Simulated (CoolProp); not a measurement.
A single-stage vapour-compression cycle with the fluid: evaporating at 264.15 K (dew point), condensing at 313.15 K (bubble point), superheat 0 K, subcooling 2 K, compressor efficiency 0.75, no pressure losses. The same conditions are run with several fluids, on thermodynamics alone (safety and materials aside).

Model: reference Helmholtz-energy equation of state of each fluid (R1336mzz(E): Akasaka 2023; isopentane: Lemmon 2006; R1233zd(E): Akasaka 2022; isobutene: Lemmon 2005; R507A: Lemmon 2003; n-perfluoropentane: Gao 2022), in CoolProp. Blends and air are pseudo-pure fits.

```
fluid               cooling COP  pressure ratio  discharge temperature (K)  refrigerating effect (kJ/kg)  volumetric capacity (kJ/m³)
------------------  -----------  --------------  -------------------------  ----------------------------  ---------------------------
R1336mzz(E)                3.12            6.57                      313.2                           104                          387
isopentane                 3.35            6.58                      316.7                           265                          204
R1233zd(E)                 3.39            6.71                      326.4                           152                          296
isobutene                  3.34            5.01                      325.4                           284                          708
R507A                      2.81            4.02                      325.7                           101                         2430
n-perfluoropentane         2.73            7.65                      313.1                          52.8                          136
```

The compression ends wet for: R1336mzz(E); n-perfluoropentane.
